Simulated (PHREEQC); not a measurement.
A made-up water analysis in mg/L, 25 °C, pH 5.89, pe 11:

```csv
constituent,mg/L
Na,0.0608
K,0.000328
Ca,0.121
Mg,0.0233
Cl,0.162
S(6) as SO4,0.106
Alkalinity as HCO3,0.247
Pb,0.00196
Cd,0.0252
Li,0.00106
Ba,0.000769
```

Valence states are taken as typed.

Equilibrium calculation in PHREEQC: ion-association model, phreeqc.dat.

```
quantity                 before     after
---------------------  --------  --------
CO2 (mol/kgw)           1.54e-5   2.25e-5
HCO3- (mol/kgw)         5.33e-6   5.34e-6
CO3-2 (mol/kgw)        1.97e-10  1.17e-10
PbOH+ (mol/kgw)        1.38e-10  1.38e-10
HSO4- (mol/kgw)        1.36e-10  9.15e-11
SI of Otavite (CdCO3)     -4.27     -4.50
SI of Barite (BaSO4)      -4.38     -4.17
```

### Question
What was changed between the two runs?
(A) temperature from 25 to 5 °C at the same typed pH
(B) all concentrations times 2 at the same typed pH
(C) pH from 5.89 to 6.19 at the same alkalinity
(D) Na from 0.0608 to 0.0304 mg/L

### Answer
A, temperature from 25 to 5 °C at the same typed pH

This is a speciation only: nothing precipitates in the calculation. At this temperature some constants are extrapolated from 25 °C, and those without enthalpy data are left unchanged.
